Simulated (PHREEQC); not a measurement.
1.6 g of hydrous ferric oxide (600 m²/g; 0.2 weak and 0.005 strong sites per Fe, Dzombak-Morel constants, diffuse double layer) in 1 kg of water with 0.3 mol/kgw of an inert sodium salt and 0.029 mmol/kgw CuSO4 and 0.61 mmol/kgw SrCl2, at 25 °C; the pH is set by adding NaOH or the inert anion's acid. O2 is buffered at 0.21 atm. No CO2 enters from the air. Precipitation was switched off in this run.

Base run: PHREEQC, ion-association model, wateq4f.dat. Each further column changes one thing. The table gives S sorbed (%).

| pH | base | no electrostatic term (-no_edl) | background salt from 0.3 to 0.03 mol/kgw | oxide from 1.6 to 8 g/kgw |
|---|---|---|---|---|
| 3 | 97.0 | 0.2 | 100.0 | 99.4 |
| 3.67 | 96.8 | 0.2 | 100.0 | 99.4 |
| 4.33 | 96.0 | 0.2 | [?] | [?] |
| 5 | 92.5 | 0.2 | [?] | 98.4 |
| 5.67 | 79.3 | 0.2 | [?] | 95.1 |
| 6.33 | 45.1 | 0.2 | 89.1 | [?] |
| 7.67 | 1.8 | 0.3 | [?] | 8.0 |
| 8.33 | 0.2 | 0.3 | [?] | 1.0 |
| 9 | 0.0 | 0.2 | 0.1 | 0.1 |
| 9.67 | 0.0 | 0.1 | 0.0 | 0.0 |
| 10.33 | 0.0 | 0.0 | 0.0 | 0.0 |
| 11 | 0.0 | 0.0 | 0.0 | 0.0 |

Q: What belongs in the gaps?

A: 
- 4.33, background salt from 0.3 to 0.03 mol/kgw: 99.9
- 4.33, oxide from 1.6 to 8 g/kgw: 99.2
- 5, background salt from 0.3 to 0.03 mol/kgw: 99.8
- 5.67, background salt from 0.3 to 0.03 mol/kgw: 98.5
- 6.33, oxide from 1.6 to 8 g/kgw: 80.4
- 7.67, background salt from 0.3 to 0.03 mol/kgw: 6.5
- 8.33, background salt from 0.3 to 0.03 mol/kgw: 0.6

The database's constant for dissolved Cu(OH)2 is higher than later reviews accept. The oxide is taken as insoluble; below pH 4 it would dissolve. In at least one series the solution becomes supersaturated in solids that the run did not let form, among them Tenorite.
